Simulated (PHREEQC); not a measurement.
A solution holds 4 mmol/kgw KI, 0.14 mmol/kgw Na3PO4 and 0.63 mmol/kgw NaHF2, at 27 °C. It is in equilibrium with CO2 at log p = -1 (atm). Otherwise closed; pH follows from the charge balance.

All values are PHREEQC results (ion-association model, wateq4f.dat), not measurements.

Each row changes one thing in this solution. This is a speciation only: nothing precipitates in the calculation.

| case | pH | F- (mol/kgw) | HF (mol/kgw) | HCO3- (mol/kgw) | H3PO4 (mol/kgw) | HF2- (mol/kgw) | SI of Nahcolite (NaHCO3) | SI of Natron (Na2CO3:10H2O) |
|---|---|---|---|---|---|---|---|---|
| as made | 3.86 | 0.00105 | 0.000209 | 1.14e-5 | 2.66e-6 | 8.54e-7 | -7.46 | -16.22 |
| diluted 10-fold with water | 4.28 | 0.000117 | 9.32e-6 | 2.86e-5 | 1.08e-7 | 4.24e-9 | ? | -17.34 |
| 0.00083 mol/kgw (CH3)4NF added | 4.01 | 0.00183 | 0.000257 | 1.62e-5 | 1.88e-6 | 1.83e-6 | ? | -15.93 |
| KI left out | 3.86 | 0.00104 | 0.000215 | 1.11e-5 | 2.74e-6 | 8.72e-7 | -7.44 | -16.18 |
| diluted 2-fold with water | 3.99 | 0.000548 | 8.18e-5 | 1.53e-5 | 1.00e-6 | 1.75e-7 | -7.62 | ? |

Problem. What belongs in the gaps?

Solution. 
- diluted 10-fold with water, SI of Nahcolite (NaHCO3): -8.02
- 0.00083 mol/kgw (CH3)4NF added, SI of Nahcolite (NaHCO3): -7.31
- diluted 2-fold with water, SI of Natron (Na2CO3:10H2O): -16.54

Complexes and solids missing from the database can't appear. (CH3)4N+ isn't in the database: it is added as a free cation with an ion size of 4 Å. H3PO4, which wateq4f.dat lacks, is added to it with the constant of phreeqc.dat.
